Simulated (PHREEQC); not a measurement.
Part of a PHREEQC output (ion-association model, wateq4f.dat) (species under 1e-09 mol/kgw left out):

```
Initial solution 1.

-----------------------------Solution composition------------------------------

	Elements           Molality       Moles

	Cs                3.400e-02   3.400e-02
	F                 3.660e-02   3.660e-02
	Fe(3)             3.300e-02   3.300e-02
	N(5)              9.900e-02   9.900e-02

----------------------------Description of solution----------------------------

                                       pH  =   2.466      Charge balance
                                       pe  =   4.000
                        Activity of water  =   0.997
                 Ionic strength (mol/kgw)  =   1.303e-01
                       Mass of water (kg)  =   1.000e+00
                 Total alkalinity (eq/kg)  =  -6.860e-02
                       Temperature (°C)  =  15.00
                  Electrical balance (eq)  =  -3.056e-12
 Percent error, 100*(Cat-|An|)/(Cat+|An|)  =  -0.00
                               Iterations  =  10
                                  Total H  = 1.110184e+02
                                  Total O  = 5.580488e+01

----------------------------Distribution of species----------------------------

                                               Log       Log       Log    mole V
   Species          Molality    Activity  Molality  Activity     Gamma  cm³/mol

   H+              4.183e-03   3.417e-03    -2.379    -2.466    -0.088      0.00
   H2O             5.551e+01   9.971e-01     1.744    -0.001     0.000     18.03
Cs            3.400e-02
   Cs+             3.400e-02   2.618e-02    -1.469    -1.582    -0.113     (0)
F             3.660e-02
   FeF+2           2.258e-02   7.907e-03    -1.646    -2.102    -0.456     (0)
   FeF2+           6.745e-03   5.189e-03    -2.171    -2.285    -0.114     (0)
   FeF3            1.436e-04   1.480e-04    -3.843    -3.830     0.013     (0)
   HF              7.773e-05   8.010e-05    -4.109    -4.096     0.013     (0)
   F-              2.504e-05   1.864e-05    -4.601    -4.730    -0.128     (0)
   H2F2            2.308e-08   2.378e-08    -7.637    -7.624     0.013     (0)
   HF2-            7.032e-09   5.235e-09    -8.153    -8.281    -0.128     (0)
Fe(3)         3.300e-02
   FeF+2           2.258e-02   7.907e-03    -1.646    -2.102    -0.456     (0)
   FeF2+           6.745e-03   5.189e-03    -2.171    -2.285    -0.114     (0)
   Fe+3            1.935e-03   3.135e-04    -2.713    -3.504    -0.790     (0)
   FeOH+2          9.170e-04   3.212e-04    -3.038    -3.493    -0.456     (0)
   Fe2(OH)2+4      2.783e-04   4.258e-06    -3.555    -5.371    -1.815     (0)
   FeF3            1.436e-04   1.480e-04    -3.843    -3.830     0.013     (0)
   Fe3(OH)4+5      3.325e-05   4.844e-08    -4.478    -7.315    -2.837     (0)
   Fe(OH)2+        2.704e-05   2.096e-05    -4.568    -4.679    -0.111     (0)
N(5)          9.900e-02
   NO3-            9.900e-02   7.276e-02    -1.004    -1.138    -0.134     (0)

------------------------------Saturation indices-------------------------------

  Phase               SI** log IAP   log K(288 K,   1 atm)

  Fe(OH)3(a)       -1.00      3.89    4.89  Fe(OH)3
  Goethite          4.52      3.89   -0.63  FeOOH
  H2(g)           -12.93    -16.04   -3.11  H2
  H2O(g)           -1.78     -0.00    1.78  H2O
  Hematite         11.01      7.79   -3.22  Fe2O3
  Maghemite         1.40      7.79    6.39  Fe2O3
  O2(g)           -60.83    -63.65   -2.81  O2

**For a gas, SI = log10(fugacity). Fugacity = pressure * phi / 1 atm.
  For ideal gases, phi = 1.
```

**Question.** What share of the F does its main species hold, and what mean charge does dissolved F carry?

**Answer.** FeF+2 holds 62 % of the F; over all its species the charge per F is 1.42.

This is a speciation only: nothing precipitates in the calculation. Examples of supersaturated solids here: Hematite (slow to form), Goethite (slow to form). Others may be too. Fluoro complexes past AlF4- and FeF3 are missing from the database. Rows of some solids may be left out of the saturation table. The pe isn't typed and stays at its default of 4, so the indices of metals, sulfur and redox gases mean little. Solids whose constants lack an enthalpy keep their 25 °C log K in the table.
